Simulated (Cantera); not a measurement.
Cantera with NASA thermochemical tables; ideal gases at 1 bar, condensed phases pure. Values are per mole of reaction as written; species without (g) are pure solids or liquids, kept so even where they would boil at 1 bar. NbO: taken at fixed stoichiometry.

### Question
Between 1900 and 2125 K, where is each reaction favourable under standard conditions?
- 4 NbO2 + O2(g) = 2 Nb2O5
- 4 NbO2(g) + N2(g) = 2 NO2(g) + 4 NbO

### Answer
- 4 NbO2 + O2(g) = 2 Nb2O5: ΔG° is -332 kJ at 1900 K and -322 kJ at 2125 K; it stays negative (K > 1). ΔH° is -402 kJ and ΔS° -38 J/K at 2125 K.
- 4 NbO2(g) + N2(g) = 2 NO2(g) + 4 NbO: ΔG° is 278 kJ at 1900 K and 394 kJ at 2125 K; it stays positive (K < 1). ΔH° is -693 kJ and ΔS° -511 J/K at 2125 K.
